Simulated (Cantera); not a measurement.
Feed: 1 mol Ti(OiPr)4, 0.28 mol CH4, 8.7 mol N2, equilibrated at 2125 K and 75.0 Torr.

Equilibrium computed with Cantera from the NASA thermochemical tables; the gas is ideal and each condensed phase is pure. Candidate condensed phases: C, C6H6, C7H8, C8H18, H2O, Ti, TiC, TiN, TiO, TiO2, Ti2O3, Ti3O5, Ti4O7; 139 gas species. The feed counts by its element totals alone. TiC: taken at fixed stoichiometry. Rates play no part.

Base state: H2 0.522, N2 0.313, CO 0.146, HCN 0.00946, H 0.00830, C2H2 (acetylene) 0.000874, HNC 0.000665 (mole fractions); condensed: C(graphite) + TiC(s).

What changes in the equilibrium state with this change: Ti(OiPr)4 replaced by Ti?


| species | before | after |
|---|---|---|
| N2 | 0.313 | 0.935 |
| H2 | 0.522 | 0.0611 |
| H | 0.00830 | 0.00284 |
| CO | 0.146 | 0 |
| C2H2 (acetylene) | 0.000874 | 1.25e-6 |
| HCN | 0.00946 | 0.000618 |
| HNC | 0.000665 | 4.35e-5 |
| C(graphite), mol | 6.95 | 0 |
| TiC(s), mol | 1.000 | 0.274 |
| TiN(s), mol | 0 | 0.726 |
Mutual solubility and eutectic melting of coexisting phases are not modelled. TiN, TiC: taken at fixed stoichiometry. Condensed phases not in the tables: solid solutions among these carbides, nitrides and lower oxides.
